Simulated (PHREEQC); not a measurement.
PHREEQC input (ion-association model, phreeqc.dat):

```
SOLUTION 1
  temp 65
  units mg/L
  pH 2.06
  pe 9.7
  Na 5.69
  K 30
  Ca 100
  Mg 20.1
  Cl 44 charge
  S(6) 1160 as SO4
  Pb 14.1
  Al 1.27
  Cu(2) 1.12
  Zn 1.37
END
```

Output (species under 1e-12 mol/kgw left out):

```
Initial solution 1.

-----------------------------Solution composition------------------------------

	Elements           Molality       Moles

	Al                4.713e-05   4.713e-05
	Ca                2.498e-03   2.498e-03
	Cl                3.422e-04   3.422e-04  Charge balance
	Cu(2)             1.765e-05   1.765e-05
	K                 7.683e-04   7.683e-04
	Mg                8.279e-04   8.279e-04
	Na                2.478e-04   2.478e-04
	Pb                6.815e-05   6.815e-05
	S(6)              1.209e-02   1.209e-02
	Zn                2.099e-05   2.099e-05

----------------------------Description of solution----------------------------

                                       pH  =   2.060
                                       pe  =   9.700
    Specific Conductance (µS/cm,  65°C)  = 8834
                        Density (g/cm³)  =   0.98157
                               Volume (L)  =   1.02016
                        Activity of water  =   1.000
                 Ionic strength (mol/kgw)  =   2.273e-02
                       Mass of water (kg)  =   1.000e+00
                 Total alkalinity (eq/kg)  =  -1.650e-02
                       Temperature (°C)  =  65.00
                  Electrical balance (eq)  =   7.904e-16
 Percent error, 100*(Cat-|An|)/(Cat+|An|)  =   0.00
                               Iterations  =   9
                                  Total H  = 1.110289e+02
                                  Total O  = 5.555458e+01

----------------------------Distribution of species----------------------------

                                               Log       Log       Log    mole V
   Species          Molality    Activity  Molality  Activity     Gamma  cm³/mol

   H+              9.935e-03   8.710e-03    -2.003    -2.060    -0.057      0.00
   OH-             1.697e-11   1.442e-11   -10.770   -10.841    -0.071     -3.89
   H2O             5.551e+01   9.996e-01     1.744    -0.000     0.000     18.37
Al            4.713e-05
   AlSO4+          3.558e-05   3.044e-05    -4.449    -4.517    -0.068     (0)
   Al+3            8.207e-06   2.509e-06    -5.086    -5.600    -0.515    -44.49
   Al(SO4)2-       3.218e-06   2.753e-06    -5.492    -5.560    -0.068     (0)
   AlHSO4+2        7.538e-08   4.010e-08    -7.123    -7.397    -0.274     (0)
   AlOH+2          5.775e-08   3.163e-08    -7.238    -7.500    -0.261    -29.03
   Al(OH)2+        5.237e-10   4.505e-10    -9.281    -9.346    -0.065     (0)
Ca            2.498e-03
   Ca+2            1.852e-03   1.013e-03    -2.732    -2.994    -0.262    -17.98
   CaSO4           5.672e-04   5.701e-04    -3.246    -3.244     0.002      8.45
   CaHSO4+         7.905e-05   6.751e-05    -4.102    -4.171    -0.069     (0)
Cl            3.422e-04
   Cl-             3.415e-04   2.907e-04    -3.467    -3.537    -0.070     18.08
   PbCl+           6.702e-07   5.724e-07    -6.174    -6.242    -0.069      8.95
   CuCl+           3.741e-08   3.190e-08    -7.427    -7.496    -0.069     -5.76
   ZnCl+           3.492e-08   2.978e-08    -7.457    -7.526    -0.069     11.01
   PbCl2           1.357e-10   1.365e-10    -9.867    -9.865     0.002     37.05
   ZnCl2           1.039e-11   1.044e-11   -10.983   -10.981     0.002     52.30
   CuCl2           7.253e-12   7.291e-12   -11.140   -11.137     0.002     60.47
Cu(2)         1.765e-05
   Cu+2            1.305e-05   7.249e-06    -4.884    -5.140    -0.255    -27.17
   CuSO4           4.561e-06   4.585e-06    -5.341    -5.339     0.002     16.25
   CuCl+           3.741e-08   3.190e-08    -7.427    -7.496    -0.069     -5.76
   CuOH+           9.757e-12   8.320e-12   -11.011   -11.080    -0.069     (0)
   CuCl2           7.253e-12   7.291e-12   -11.140   -11.137     0.002     60.47
K             7.683e-04
   K+              7.450e-04   6.336e-04    -3.128    -3.198    -0.070      9.92
   KSO4-           2.325e-05   2.000e-05    -4.634    -4.699    -0.065     34.35
Mg            8.279e-04
   Mg+2            4.653e-04   2.582e-04    -3.332    -3.588    -0.256    -22.92
   MgSO4           3.626e-04   3.645e-04    -3.441    -3.438     0.002      6.80
   MgOH+           3.002e-12   2.599e-12   -11.523   -11.585    -0.063     (0)
Na            2.478e-04
   Na+             2.441e-04   2.092e-04    -3.612    -3.679    -0.067     -0.01
   NaSO4-          3.701e-06   3.184e-06    -5.432    -5.497    -0.065     12.08
Pb            6.815e-05
   Pb+2            3.878e-05   2.063e-05    -4.411    -4.686    -0.274    -15.83
   PbSO4           2.802e-05   2.817e-05    -4.553    -4.550     0.002     (0)
   Pb(SO4)2-2      6.748e-07   3.590e-07    -6.171    -6.445    -0.274     (0)
   PbCl+           6.702e-07   5.724e-07    -6.174    -6.242    -0.069      8.95
   PbCl2           1.357e-10   1.365e-10    -9.867    -9.865     0.002     37.05
   PbOH+           5.405e-11   4.616e-11   -10.267   -10.336    -0.069     (0)
S(6)          1.209e-02
   HSO4-           6.488e-03   5.541e-03    -2.188    -2.256    -0.069     41.55
   SO4-2           4.486e-03   2.428e-03    -2.348    -2.615    -0.267     16.50
   CaSO4           5.672e-04   5.701e-04    -3.246    -3.244     0.002      8.45
   MgSO4           3.626e-04   3.645e-04    -3.441    -3.438     0.002      6.80
   CaHSO4+         7.905e-05   6.751e-05    -4.102    -4.171    -0.069     (0)
   AlSO4+          3.558e-05   3.044e-05    -4.449    -4.517    -0.068     (0)
   PbSO4           2.802e-05   2.817e-05    -4.553    -4.550     0.002     (0)
   KSO4-           2.325e-05   2.000e-05    -4.634    -4.699    -0.065     34.35
   ZnSO4           5.969e-06   6.001e-06    -5.224    -5.222     0.002     17.64
   CuSO4           4.561e-06   4.585e-06    -5.341    -5.339     0.002     16.25
   NaSO4-          3.701e-06   3.184e-06    -5.432    -5.497    -0.065     12.08
   Al(SO4)2-       3.218e-06   2.753e-06    -5.492    -5.560    -0.068     (0)
   Pb(SO4)2-2      6.748e-07   3.590e-07    -6.171    -6.445    -0.274     (0)
   Zn(SO4)2-2      1.697e-07   9.027e-08    -6.770    -7.044    -0.274      8.90
   AlHSO4+2        7.538e-08   4.010e-08    -7.123    -7.397    -0.274     (0)
Zn            2.099e-05
   Zn+2            1.481e-05   8.035e-06    -4.829    -5.095    -0.266    -27.28
   ZnSO4           5.969e-06   6.001e-06    -5.224    -5.222     0.002     17.64
   Zn(SO4)2-2      1.697e-07   9.027e-08    -6.770    -7.044    -0.274      8.90
   ZnCl+           3.492e-08   2.978e-08    -7.457    -7.526    -0.069     11.01
   ZnOH+           1.719e-11   1.468e-11   -10.765   -10.833    -0.069     (0)
   ZnCl2           1.039e-11   1.044e-11   -10.983   -10.981     0.002     52.30

------------------------------Saturation indices-------------------------------

  Phase               SI** log IAP   log K(338 K,   1 atm)

  Al(OH)3(a)       -7.92      0.58    8.50  Al(OH)3
  Alunite          -7.11    -12.87   -5.76  KAl3(SO4)2(OH)6
  Anglesite         0.30     -7.30   -7.60  PbSO4
  Gibbsite         -5.55      0.58    6.13  Al(OH)3
  Gypsum           -0.94     -5.61   -4.67  CaSO4:2H2O
  H2(g)           -23.68    -26.82   -3.14  H2
  H2O(g)           -0.61     -0.00    0.61  H2O
  Halite           -8.81     -7.22    1.60  NaCl
  O2(g)           -24.28    -27.35   -3.08  O2
  Pb(OH)2          -7.50     -0.57    6.94  Pb(OH)2
  Sylvite          -7.81     -6.73    1.08  KCl
  Zn(OH)2(e)      -12.48     -0.98   11.50  Zn(OH)2

**For a gas, SI = log10(fugacity). Fugacity = pressure * phi / 1 atm.
  For ideal gases, phi = 1.
```

No solid was allowed to form. The solution is supersaturated, for example in Anglesite, so a real one may precipitate; this is no full list. At this temperature some constants are extrapolated from 25 °C, and those without enthalpy data are left unchanged. Rows of some solids may be left out of the saturation table. Solids whose constants lack an enthalpy keep their 25 °C log K in the table.
